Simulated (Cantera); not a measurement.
Feed: 1 mol SiF4, 0.4 mol C2H2, a varied amount of H2, equilibrated at 1000 Pa.

Cantera equilibrium calculation (NASA polynomials, part measured and part estimated; ideal gas, pure solids and liquids). Candidate condensed phases: C, C6H6, C7H8, C8H18, Si, SiC; 113 gas species. The tables' values for SiF2, SiF3 are old estimates. Kinetics and transport are ignored.

Stable condensed phases, one row left out:

```
T in K \ n(H2) in mol
          5.7   11   20   37   70  130  250  460  870 1600
   2273     A    A    A    A    A    B    B    B    B    B
   2173     A    A    A    C    C    C    B    B    B    B
   1973     A    A    C    C    C    C    D    D    D    D
   1873     A    A    C    C    C    C    D    D    D    D
   1773     A    A    C    C    C    C    D    D    D    D
   1673     A    C    C    C    C    C    C    D    D    D
   1573     A    C    C    C    C    C    C    C    D    D
   1473     C    C    C    C    C    C    C    C    D    D
   1373     C    C    C    C    C    C    C    C    C    D
   1273     C    C    C    C    C    C    C    C    C    C
   1173     A    C    C    C    C    C    C    C    C    C
   1073     A    A    A    C    C    C    C    C    C    C
    973     A    A    A    A    A    A    C    C    D    D
```

A: C; B: gas only; C: C + SiC; D: SiC.

Task: Give the row for 2073 K.

Result: 5.7: C; 11: C; 20: C; 37: C + SiC; 70: C + SiC; 130: C + SiC; 250: SiC; 460: SiC; 870: gas only; 1600: gas only.
